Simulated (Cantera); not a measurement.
Mixture: C2H4 : O2 : N2 = 1 : 2.14 : 8.06 (molar parts), equivalence ratio 1.4, at 4.93 atm, adiabatic and at constant volume. Ignition delay is the time to a rise of 400 K.

Detailed kinetics in Cantera: GRI-Mech 3.0 (53 species, 325 reactions). GRI-Mech 3.0 was tuned for natural gas; its chemistry of ethylene as a main component is partial and can be far from experiment.

**Question.** At T0 = 1325 K, what is the delay, and which 7 reactions control it most (d ln τ / d ln k, from doubling and halving each rate constant)?

**Answer.** The delay is 47.5 µs.
```json
[
 {"reaction": "C2H3 + O2 <=> CH2CHO + O", "d ln τ / d ln k": "-1.33", "faster rate": "shortens it"},
 {"reaction": "C2H3 + O2 <=> CH2O + HCO", "d ln τ / d ln k": "1.16", "faster rate": "lengthens it"},
 {"reaction": "H + O2 <=> O + OH", "d ln τ / d ln k": "-1.09", "faster rate": "shortens it"},
 {"reaction": "C2H4 + O <=> CH2CHO + H", "d ln τ / d ln k": "-0.97", "faster rate": "shortens it"},
 {"reaction": "C2H4 + O <=> CH3 + HCO", "d ln τ / d ln k": "0.94", "faster rate": "lengthens it"},
 {"reaction": "C2H4 + H (+M) <=> C2H5 (+M)", "d ln τ / d ln k": "0.56", "faster rate": "lengthens it"},
 {"reaction": "H + O2 + N2 <=> HO2 + N2", "d ln τ / d ln k": "0.36", "faster rate": "lengthens it"}
]
```
